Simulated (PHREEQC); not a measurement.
PHREEQC input (ion-association model, wateq4f.dat):

```
SOLUTION 1
  temp 20
  units mol/kgw
  pH 7 charge
  S(6) 0.0012
  Mn(2) 0.0012
  Cl 0.46
  Ca 0.22
END
```

Output (species under 1e-12 mol/kgw left out):

```
Initial solution 1.

-----------------------------Solution composition------------------------------

	Elements           Molality       Moles

	Ca                2.200e-01   2.200e-01
	Cl                4.600e-01   4.600e-01
	Mn(2)             1.200e-03   1.200e-03
	S(6)              1.200e-03   1.200e-03

----------------------------Description of solution----------------------------

                                       pH  =   1.825      Charge balance
                                       pe  =   4.000
                        Activity of water  =   0.988
                 Ionic strength (mol/kgw)  =   6.810e-01
                       Mass of water (kg)  =   1.000e+00
                 Total alkalinity (eq/kg)  =  -2.000e-02
                       Temperature (°C)  =  20.00
                  Electrical balance (eq)  =   7.895e-14
 Percent error, 100*(Cat-|An|)/(Cat+|An|)  =   0.00
                               Iterations  =   9
                                  Total H  = 1.110324e+02
                                  Total O  = 5.551102e+01

----------------------------Distribution of species----------------------------

                                               Log       Log       Log    mole V
   Species          Molality    Activity  Molality  Activity     Gamma  cm³/mol

   H+              1.978e-02   1.495e-02    -1.704    -1.825    -0.122      0.00
   H2O             5.551e+01   9.881e-01     1.744    -0.005     0.000     18.05
Ca            2.200e-01
   Ca+2            2.193e-01   5.542e-02    -0.659    -1.256    -0.597     (0)
   CaSO4           6.120e-04   7.159e-04    -3.213    -3.145     0.068     (0)
   CaHSO4+         7.888e-05   5.910e-05    -4.103    -4.228    -0.125     (0)
Cl            4.600e-01
   Cl-             4.596e-01   2.872e-01    -0.338    -0.542    -0.204     (0)
   MnCl+           3.384e-04   2.249e-04    -3.471    -3.648    -0.177     (0)
   MnCl2           2.410e-05   2.819e-05    -4.618    -4.550     0.068     (0)
   MnCl3-          3.355e-06   2.230e-06    -5.474    -5.652    -0.177     (0)
Mn(2)         1.200e-03
   Mn+2            8.324e-04   1.922e-04    -3.080    -3.716    -0.637     (0)
   MnCl+           3.384e-04   2.249e-04    -3.471    -3.648    -0.177     (0)
   MnCl2           2.410e-05   2.819e-05    -4.618    -4.550     0.068     (0)
   MnCl3-          3.355e-06   2.230e-06    -5.474    -5.652    -0.177     (0)
   MnSO4           1.800e-06   2.106e-06    -5.745    -5.677     0.068     (0)
S(6)          1.200e-03
   CaSO4           6.120e-04   7.159e-04    -3.213    -3.145     0.068     (0)
   SO4-2           3.705e-04   6.789e-05    -3.431    -4.168    -0.737     (0)
   HSO4-           1.368e-04   8.871e-05    -3.864    -4.052    -0.188     (0)
   CaHSO4+         7.888e-05   5.910e-05    -4.103    -4.228    -0.125     (0)
   MnSO4           1.800e-06   2.106e-06    -5.745    -5.677     0.068     (0)

------------------------------Saturation indices-------------------------------

  Phase               SI** log IAP   log K(293 K,   1 atm)

  Birnessite      -32.03     11.57   43.60  MnO2
  Gypsum           -0.85     -5.43   -4.58  CaSO4:2H2O
  H2(g)           -11.65    -14.78   -3.13  H2
  H2O(g)           -1.65     -0.01    1.64  H2O
  Hausmannite     -50.86     11.43   62.29  Mn3O4
  Manganite       -19.59      5.75   25.34  MnOOH
  MnCl2:4H2O       -7.31     -4.82    2.49  MnCl2:4H2O
  MnSO4           -10.75     -7.88    2.86  MnSO4
  Nsutite         -30.99     11.57   42.56  MnO2
  O2(g)           -61.62    -64.47   -2.85  O2
  Portlandite     -20.80      2.38   23.19  Ca(OH)2
  Pyrochroite     -15.28     -0.08   15.20  Mn(OH)2
  Pyrolusite      -30.62     11.57   42.19  MnO2

**For a gas, SI = log10(fugacity). Fugacity = pressure * phi / 1 atm.
  For ideal gases, phi = 1.
```

No solid was allowed to form. Rows of some solids may be left out of the saturation table. The pe isn't typed and stays at its default of 4, so the indices of metals, sulfur and redox gases mean little.
